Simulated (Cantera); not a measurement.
Input: 1 mol TiN, 4.2 mol H2, equilibrated at 0.133 bar.

Equilibrium computed with Cantera from the NASA thermochemical tables; the gas is ideal and each condensed phase is pure. Candidate condensed phases: Ti, TiN; 10 gas species. TiN: taken at fixed stoichiometry. Rates play no part. All values below are at 1777 °C.

Base state: H2 0.994, H 0.00619, Ti 2.40e-5, N2 1.20e-5 (mole fractions); condensed: TiN(s).

Q: What changes in the equilibrium state with this change: TiN replaced by Si3N4?

A: 
| species | before | after |
|---|---|---|
| H2 | 0.994 | 0.673 |
| N2 | 1.20e-5 | 0.322 |
| H | 0.00619 | 0.00510 |
| Si | 0 | 0.000580 |
| Ti | 2.40e-5 | 0 |
| SiH | 0 | 0.000105 |
| SiH2 | 0 | 9.42e-5 |
| Si2N | 0 | 3.49e-5 |
| TiN(s), mol | 1.000 | 0 |
| Si(l), mol | 0 | 2.99 |
The tables' values for SiN are old estimates; treat these amounts as uncertain. Gases not in the tables: Si2H6 and higher silanes. Further candidate phases: Si, Si3N4.
